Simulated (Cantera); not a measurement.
A Cantera script and what it prints.

```python
import numpy as np
import cantera as ct

gas_names = [...]  # 151 gases of nasa_gas.yaml made of C, H, N, O, Si
cond_names = """
    C(gr) C6H6(L) C7H8(L) C8H18(L),n-octa H2O(s) H2O(L) Si(cr) Si(L) SiC(b) SiO2(Lqz) SiO2(hqz) SiO2(L)
    Si2N2O(s) Si3N4(a)
""".split()


# ... load() reads the species with a 1 bar reference pressure and builds the phases ...
atoms = {
    'TEOS': {'Si': 1, 'C': 8, 'H': 20, 'O': 4},
    'N2O': {'N': 2, 'O': 1},
    'H2': {'H': 2},
}
top_T = {'C(gr)': 4500, 'SiC(b)': 3050, 'Si2N2O(s)': 2100, 'Si3N4(a)': 2400}  # K; cautious upper limits of use, not melting points


# ... equilibrate(T, P, feed) seeds the gas with the atoms and calls Mixture.equilibrate('TP', solver="vcs", rtol=1e-11, max_steps=5000) ...
results = []
P = 4400  # Pa
for T in [1148, 1198, 1248, 1298, 1348, 1398, 1448, 1498, 1548, 1598]:
    for m in [1.5, 2.1, 2.7, 3.3, 3.9, 4.5, 5.2, 5.8, 6.4, 7, 7.6, 8.2]:
        feed = {'TEOS': 1, 'N2O': m, 'H2': 8.5}  # mol
        mix = equilibrate(T, P, feed)
        results.append((T, P, feed, dict(zip(mix.species_names, mix.species_moles))))

for T, P, feed, n in results:
    print(f"{T:7g} {feed['N2O']:10.4g}  " + (" + ".join(c for c in cond_names if n.get(c, 0) > 1e-12) or "gas only"))
```

It prints:

```
   1148        1.5  C(gr) + SiO2(hqz)
   1148        2.1  C(gr) + SiO2(hqz)
   1148        2.7  C(gr) + SiO2(hqz)
   1148        3.3  C(gr) + SiO2(hqz)
   1148        3.9  C(gr) + SiO2(hqz)
   1148        4.5  C(gr) + SiO2(hqz)
   1148        5.2  C(gr) + SiO2(hqz)
   1148        5.8  C(gr) + SiO2(hqz)
   1148        6.4  SiO2(hqz)
   1148          7  SiO2(hqz)
   1148        7.6  SiO2(hqz)
   1148        8.2  SiO2(hqz)
   1198        1.5  C(gr) + SiO2(hqz)
   1198        2.1  C(gr) + SiO2(hqz)
   1198        2.7  C(gr) + SiO2(hqz)
   1198        3.3  C(gr) + SiO2(hqz)
   1198        3.9  C(gr) + SiO2(hqz)
   1198        4.5  C(gr) + SiO2(hqz)
   1198        5.2  C(gr) + SiO2(hqz)
   1198        5.8  C(gr) + SiO2(hqz)
   1198        6.4  SiO2(hqz)
   1198          7  SiO2(hqz)
   1198        7.6  SiO2(hqz)
   1198        8.2  SiO2(hqz)
   1248        1.5  C(gr) + SiO2(hqz)
   1248        2.1  C(gr) + SiO2(hqz)
   1248        2.7  C(gr) + SiO2(hqz)
   1248        3.3  C(gr) + SiO2(hqz)
   1248        3.9  C(gr) + SiO2(hqz)
   1248        4.5  C(gr) + SiO2(hqz)
   1248        5.2  C(gr) + SiO2(hqz)
   1248        5.8  C(gr) + SiO2(hqz)
   1248        6.4  SiO2(hqz)
   1248          7  SiO2(hqz)
   1248        7.6  SiO2(hqz)
   1248        8.2  SiO2(hqz)
   1298        1.5  C(gr) + SiO2(hqz) + Si2N2O(s)
   1298        2.1  C(gr) + SiO2(hqz) + Si2N2O(s)
   1298        2.7  C(gr) + SiO2(hqz) + Si2N2O(s)
   1298        3.3  C(gr) + SiO2(hqz) + Si2N2O(s)
   1298        3.9  C(gr) + SiO2(hqz)
   1298        4.5  C(gr) + SiO2(hqz)
   1298        5.2  C(gr) + SiO2(hqz)
   1298        5.8  C(gr) + SiO2(hqz)
   1298        6.4  SiO2(hqz)
   1298          7  SiO2(hqz)
   1298        7.6  SiO2(hqz)
   1298        8.2  SiO2(hqz)
   1348        1.5  C(gr) + Si2N2O(s)
   1348        2.1  C(gr) + Si2N2O(s)
   1348        2.7  C(gr) + Si2N2O(s)
   1348        3.3  C(gr) + Si2N2O(s)
   1348        3.9  C(gr) + Si2N2O(s)
   1348        4.5  SiO2(hqz) + Si2N2O(s)
   1348        5.2  SiO2(hqz) + Si2N2O(s)
   1348        5.8  SiO2(hqz) + Si2N2O(s)
   1348        6.4  SiO2(hqz)
   1348          7  SiO2(hqz)
   1348        7.6  SiO2(hqz)
   1348        8.2  SiO2(hqz)
   1398        1.5  C(gr) + Si2N2O(s)
   1398        2.1  C(gr) + Si2N2O(s)
   1398        2.7  C(gr) + Si2N2O(s)
   1398        3.3  C(gr) + Si2N2O(s)
   1398        3.9  C(gr) + Si2N2O(s)
   1398        4.5  Si2N2O(s)
   1398        5.2  SiO2(hqz) + Si2N2O(s)
   1398        5.8  SiO2(hqz) + Si2N2O(s)
   1398        6.4  SiO2(hqz)
   1398          7  SiO2(hqz)
   1398        7.6  SiO2(hqz)
   1398        8.2  SiO2(hqz)
   1448        1.5  C(gr) + Si2N2O(s)
   1448        2.1  C(gr) + Si2N2O(s)
   1448        2.7  C(gr) + Si2N2O(s)
   1448        3.3  C(gr) + Si2N2O(s)
   1448        3.9  C(gr) + Si2N2O(s)
   1448        4.5  Si2N2O(s)
   1448        5.2  SiO2(hqz) + Si2N2O(s)
   1448        5.8  SiO2(hqz) + Si2N2O(s)
   1448        6.4  SiO2(hqz)
   1448          7  SiO2(hqz)
   1448        7.6  SiO2(hqz)
   1448        8.2  SiO2(hqz)
   1498        1.5  C(gr) + Si2N2O(s)
   1498        2.1  C(gr) + Si2N2O(s)
   1498        2.7  C(gr) + Si2N2O(s)
   1498        3.3  C(gr) + Si2N2O(s)
   1498        3.9  C(gr) + Si2N2O(s)
   1498        4.5  Si2N2O(s)
   1498        5.2  SiO2(hqz) + Si2N2O(s)
   1498        5.8  SiO2(hqz) + Si2N2O(s)
   1498        6.4  SiO2(hqz)
   1498          7  SiO2(hqz)
   1498        7.6  SiO2(hqz)
   1498        8.2  SiO2(hqz)
   1548        1.5  C(gr) + Si2N2O(s)
   1548        2.1  C(gr) + Si2N2O(s)
   1548        2.7  C(gr) + Si2N2O(s)
   1548        3.3  C(gr) + Si2N2O(s)
   1548        3.9  C(gr) + Si2N2O(s)
   1548        4.5  Si2N2O(s)
   1548        5.2  SiO2(hqz) + Si2N2O(s)
   1548        5.8  SiO2(hqz) + Si2N2O(s)
   1548        6.4  SiO2(hqz)
   1548          7  SiO2(hqz)
   1548        7.6  SiO2(hqz)
   1548        8.2  SiO2(hqz)
   1598        1.5  C(gr) + SiC(b)
   1598        2.1  C(gr) + SiC(b)
   1598        2.7  C(gr) + SiC(b)
   1598        3.3  SiC(b) + Si2N2O(s)
   1598        3.9  SiC(b) + Si2N2O(s)
   1598        4.5  Si2N2O(s)
   1598        5.2  SiO2(hqz) + Si2N2O(s)
   1598        5.8  SiO2(hqz) + Si2N2O(s)
   1598        6.4  SiO2(hqz)
   1598          7  SiO2(hqz)
   1598        7.6  SiO2(hqz)
   1598        8.2  SiO2(hqz)
```

Cantera equilibrium calculation (NASA polynomials, part measured and part estimated; ideal gas, pure solids and liquids). The feed counts by its element totals alone. Mutual solubility and eutectic melting of coexisting phases are not modelled. The tables hold silica as quartz up to 1696 K and as liquid above; real silica turns to tridymite and cristobalite and melts near 1996 K.
